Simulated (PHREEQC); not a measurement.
PHREEQC input (ion-association model, wateq4f.dat):

```
SOLUTION 1
  temp 25
  units mmol/kgw
  pH 7 charge
  F 116
  Cs 11
END
```

Output (species under 1e-12 mol/kgw left out):

```
Initial solution 1.

-----------------------------Solution composition------------------------------

	Elements           Molality       Moles

	Cs                1.100e-02   1.100e-02
	F                 1.160e-01   1.160e-01

----------------------------Description of solution----------------------------

                                       pH  =   2.364      Charge balance
                                       pe  =   4.000
                        Activity of water  =   0.998
                 Ionic strength (mol/kgw)  =   1.582e-02
                       Mass of water (kg)  =   1.000e+00
                 Total alkalinity (eq/kg)  =  -1.050e-01
                       Temperature (°C)  =  25.00
                  Electrical balance (eq)  =   4.671e-11
 Percent error, 100*(Cat-|An|)/(Cat+|An|)  =   0.00
                               Iterations  =   8
                                  Total H  = 1.111174e+02
                                  Total O  = 5.550622e+01

----------------------------Distribution of species----------------------------

                                               Log       Log       Log    mole V
   Species          Molality    Activity  Molality  Activity     Gamma  cm³/mol

   H+              4.819e-03   4.327e-03    -2.317    -2.364    -0.047      0.00
   OH-             2.627e-12   2.309e-12   -11.581   -11.637    -0.056     (0)
   H2O             5.551e+01   9.980e-01     1.744    -0.001     0.000     18.07
Cs            1.100e-02
   Cs+             1.100e-02   9.701e-03    -1.959    -2.013    -0.055     (0)
F             1.160e-01
   HF              7.067e-02   7.093e-02    -1.151    -1.149     0.002     (0)
   H2F2            1.306e-02   1.311e-02    -1.884    -1.882     0.002     (0)
   F-              1.243e-02   1.093e-02    -1.905    -1.961    -0.056     (0)
   HF2-            3.384e-03   2.974e-03    -2.471    -2.527    -0.056     (0)

------------------------------Saturation indices-------------------------------

  Phase               SI** log IAP   log K(298 K,   1 atm)

  H2(g)           -12.73    -15.88   -3.15  H2
  H2O(g)           -1.51     -0.00    1.51  H2O
  O2(g)           -57.73    -60.63   -2.89  O2

**For a gas, SI = log10(fugacity). Fugacity = pressure * phi / 1 atm.
  For ideal gases, phi = 1.
```

No solid was allowed to form. Complexes and solids missing from the database can't appear. wateq4f.dat counts part of the HF as a dimer, H2F2, which phreeqc.dat doesn't know; its constant is uncertain. Rows of some solids may be left out of the saturation table. The pe isn't typed and stays at its default of 4, so the indices of metals, sulfur and redox gases mean little.
